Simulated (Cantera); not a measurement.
# Equilibrium for silicon etching in halogen gases: Si + HBr + H₂

A closed system holds: 1 mol Si, 1.8 mol HBr, 0.1 mol H₂, at 26.0 Pa.

Cantera equilibrium calculation (NASA polynomials, part measured and part estimated; ideal gas, pure solids and liquids). Candidate condensed phases: Br₂, Si; 19 gas species. The tables' values for SiBr₃, SiBr are old estimates; treat these amounts as uncertain. Kinetics and transport are ignored.

| T (°C) | x H₂ | x SiBr₂ | x SiBr₄ | x HBr | x Br | x SiBr₃ | x SiHBr₃ | n Si(s) |
|---|---|---|---|---|---|---|---|---|
| 325 | 0.688 | 2.77e-7 | 0.308 | 0.00101 | 1.45e-12 | 1.40e-6 | 0.00278 | 0.549 |
| 425 | 0.684 | 2.27e-5 | 0.306 | 0.00667 | 7.34e-10 | 3.17e-5 | 0.00328 | 0.551 |
| 525 | 0.670 | 0.000601 | 0.298 | 0.0269 | 7.75e-8 | 0.000322 | 0.00361 | 0.558 |
| 625 | 0.634 | 0.00735 | 0.277 | 0.0761 | 2.87e-6 | 0.00186 | 0.00363 | 0.571 |
| 725 | 0.563 | 0.0492 | 0.218 | 0.161 | 4.92e-5 | 0.00655 | 0.00307 | 0.570 |
| 825 | 0.462 | 0.176 | 0.104 | 0.245 | 0.000440 | 0.0121 | 0.00169 | 0.499 |
| 925 | 0.404 | 0.296 | 0.0194 | 0.270 | 0.00210 | 0.00913 | 0.000470 | 0.397 |
| 1025 | 0.397 | 0.329 | 0.00244 | 0.261 | 0.00668 | 0.00438 | 0.000102 | 0.363 |
| 1125 | 0.399 | 0.334 | 0.000360 | 0.247 | 0.0174 | 0.00209 | 2.52e-5 | 0.356 |
x: gas mole fraction; n: condensed amount in mol.

From 325 °C to 1125 °C the condensed part is Si(s). The main Si-bearing gas is SiBr₄ at 325 °C and SiBr₂ at 1125 °C. The share of Si in condensed phases is highest at 625 °C (57.1 %) and lowest at 1125 °C (35.6 %).
